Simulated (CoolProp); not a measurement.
CHF3 (R23) at 293.15 K and 1.46 MPa is compressed adiabatically to 5.07 MPa with isentropic efficiency 0.6. Each further row changes one setting.

Computed with CoolProp (reference Helmholtz-energy equation of state, Penoncello 2003).

```json
[
 {"case": "as stated", "work (kJ/kg)": "68.1", "final temperature (K)": "393.7", "final density (kg/m³)": "127"},
 {"case": "efficiency 1", "work (kJ/kg)": "40.8", "final temperature (K)": "368.1", "final density (kg/m³)": "143"},
 {"case": "efficiency 0.65", "work (kJ/kg)": "62.8", "final temperature (K)": "388.7", "final density (kg/m³)": "129"}
]
```
